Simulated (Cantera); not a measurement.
Input (Python, Cantera) and output of one run.

```python
import numpy as np
import cantera as ct

gas_names = """
    O2 SO2
""".split()
cond_names = """
    Fe(c) FeO(s) FeS(L) Fe2O3(s) Fe3O4(s)
""".split()


def load(file, names, dense=False):
    # The tables refer to 1 bar. Condensed volumes are neglected.
    table = {s.name: s for s in ct.Species.list_from_file(file)}
    out = []
    for n in names:
        d = dict(table[n].input_data)
        d["thermo"] = dict(d["thermo"], **{"reference-pressure": 1e5})
        if dense:
            d["equation-of-state"] = {"model": "constant-volume", "density": "1e6 g/cm^3"}
        out.append(ct.Species.from_dict(d))
    return out


species = {s.name: s for s in load("nasa_gas.yaml", gas_names) + load("nasa_condensed.yaml", cond_names)}
T = 1575
g = {n: (s.thermo.h(T) - T * s.thermo.s(T)) / (ct.gas_constant * T * np.log(10)) for n, s in species.items()}
valid = cond_names  # the entries whose range holds T


def stable(la, lb):
    # potentials (over RT ln 10) of the two non-metals from log10 p(O2) and log10 p(SO2) in bar
    mu = {}
    mu["O"] = (g["O2"] + la) / 2
    mu["S"] = (g["SO2"] + lb - 2 * mu["O"]) / 1
    cost = {}
    for n in valid:
        c = species[n].composition
        cost[n] = (g[n] - sum(c.get(e, 0) * m for e, m in mu.items())) / c["Fe"]
    return min(cost, key=cost.get)


results = []
for lb in [0, -1.3, -2.6, -3.9, -5.2, -6.5, -7.8, -9.1, -10.4, -11.7, -13]:
    row = [stable(la, lb) for la in [-20, -18.5, -16.9, -15.4, -13.8, -12.3, -10.8, -9.2, -7.7, -6.2, -4.6, -3.1, -1.5, 0]]
    results.append(row)
    print(f"{lb:6.1f}  " + " ".join(f"{valid.index(n):x}" for n in row))
print("key: " + ", ".join(f"{i:x} {n}" for i, n in enumerate(valid)))
```

Output:

```
   0.0  2 2 2 2 2 2 2 2 1 4 4 4 3 3
  -1.3  2 2 2 2 2 2 2 2 1 4 4 4 3 3
  -2.6  2 2 2 2 2 2 2 1 1 4 4 4 3 3
  -3.9  2 2 2 2 2 2 2 1 1 4 4 4 3 3
  -5.2  2 2 2 2 2 2 1 1 1 4 4 4 3 3
  -6.5  2 2 2 2 2 0 1 1 1 4 4 4 3 3
  -7.8  2 2 2 2 2 0 1 1 1 4 4 4 3 3
  -9.1  2 2 2 2 0 0 1 1 1 4 4 4 3 3
 -10.4  2 2 2 0 0 0 1 1 1 4 4 4 3 3
 -11.7  2 2 0 0 0 0 1 1 1 4 4 4 3 3
 -13.0  2 0 0 0 0 0 1 1 1 4 4 4 3 3
key: 0 Fe(c), 1 FeO(s), 2 FeS(L), 3 Fe2O3(s), 4 Fe3O4(s)
```

Source: NASA polynomial tables (part measured, part estimated), evaluated in Cantera. FeO, FeS: taken at fixed stoichiometry. Part of the grid cannot be reached: there another gas would pass 10 bar, or a non-metal would condense.
